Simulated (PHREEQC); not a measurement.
A made-up water analysis in mg/kgw, 25 °C, pH 3.34:

```
constituent  mg/kgw
-----------  ------
Na             2400
K              8.14
Ca              351
Mg              750
Cl              287
S(6) as SO4    6300
Ba             2.75
Sr             7.79
B                16
```

Cl is adjusted to close the charge balance.
Valence states are taken as typed.

Equilibrium calculation in PHREEQC: Pitzer model, pitzer.dat.

```yaml
ionic_strength: 0.289 mol/kgw
specific_conductance: 15800 µS/cm
density: 1.008 g/cm³
osmotic_coefficient: 0.790
total_alkalinity: -1.38 meq/kg
```

```json
[
 {"species": "Na+", "molality": "0.104", "activity": "0.0747", "log γ": "-0.145"},
 {"species": "SO4-2", "molality": "0.0649", "activity": "0.0115", "log γ": "-0.753"},
 {"species": "Cl-", "molality": "0.0543", "activity": "0.0374", "log γ": "-0.162"},
 {"species": "Mg+2", "molality": "0.0309", "activity": "0.00674", "log γ": "-0.661"},
 {"species": "Ca+2", "molality": "0.00876", "activity": "0.00159", "log γ": "-0.741"},
 {"species": "B(OH)3", "molality": "0.00148", "activity": "0.00147", "log γ": "-0.003"}
]
```

Precipitation was switched off in this run. The solution is supersaturated, for example in Barite, so a real one may precipitate; this is no full list.
